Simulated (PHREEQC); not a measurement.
A solution holds 2.2 mmol/kgw CaSO4, 24 mmol/kgw Na2HPO4 and 0.024 mmol/kgw H4SiO4, at 80 °C. Closed to the air; pH follows from the charge balance.

The numbers come from PHREEQC with the ion-association model, wateq4f.dat.

Task: Give the saturation index SI = log(IAP/K) of Hydroxyapatite (Ca5(PO4)3OH), Chalcedony (SiO2), before anything precipitates. Which could form?

Result: Hydroxyapatite +13.62; Chalcedony -1.64. Supersaturated: Hydroxyapatite. (pH 8.10.)

H3PO4, which wateq4f.dat lacks, is added to it with the constant of phreeqc.dat. Away from 25 °C the constants follow the database's enthalpies or fits; those with neither stay at their 25 °C values.
